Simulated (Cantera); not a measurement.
Charge: 1 mol Si, a varied amount of O₂, 260 mol N₂, equilibrated at 1.20e-5 bar.

These are equilibrium values from Cantera (NASA tables, ideal gas, pure condensed phases), not measurements of a reactor. Candidate condensed phases: Si, SiO₂, Si₂N₂O, Si₃N₄; 16 gas species. N₂ is the only nitrogen source here; it is nearly inert below about 1500 K, so the nitride shown seldom forms there in practice. Mutual solubility and eutectic melting of coexisting phases are not modelled. The tables hold silica as quartz up to 1696 K and as liquid above; real silica turns to tridymite and cristobalite and melts near 1996 K. Rates play no part.

Stable condensed phases, one row left out:

```
T in K \ n(O₂) in mol
         0.025 0.035  0.05 0.071   0.1  0.14   0.2  0.29  0.41  0.59  0.83   1.2
   1725      A     A     A     A     A     A     A     A     A     A     A     A
   1675      A     A     A     A     A     A     A     A     A     A     B     B
   1625      A     A     A     A     A     A     A     A     A     B     B     B
   1575      A     A     A     A     A     A     A     A     A     B     B     B
   1525      C     C     C     C     C     C     C     C     A     B     B     B
   1425      D     D     D     D     D     D     D     D     D     B     B     B
   1375      D     D     D     D     D     D     D     E     F     B     B     B
   1325      D     E     E     E     E     E     E     F     F     B     B     B
```

A: gas only; B: SiO₂; C: Si; D: Si₃N₄; E: Si₂N₂O + Si₃N₄; F: Si₂N₂O.

Give the row for 1475 K.

0.025: Si; 0.035: Si; 0.05: Si; 0.071: Si; 0.1: Si; 0.14: Si; 0.2: Si; 0.29: Si; 0.41: Si; 0.59: SiO₂; 0.83: SiO₂; 1.2: SiO₂.
